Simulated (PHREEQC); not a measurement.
A solution holds 0.2 mol HF, 0.013 mol NaF and 0.00024 mol H3PO4 per kg of water, at 20 °C. It is in equilibrium with CO2 at log p = 0 (atm). Otherwise closed; pH follows from the charge balance.

All values are PHREEQC results (ion-association model, wateq4f.dat), not measurements.

This is a speciation only: nothing precipitates in the calculation.

### Question
What pH does the model give?

### Answer
pH 2.19.

### Question
In which forms is P present?

### Answer
H2PO4- 56 %, H3PO4 44 % of the P.

Complexes and solids missing from the database can't appear. wateq4f.dat counts part of the HF as a dimer, H2F2, which phreeqc.dat doesn't know; its constant is uncertain. H3PO4, which wateq4f.dat lacks, is added to it with the constant of phreeqc.dat.
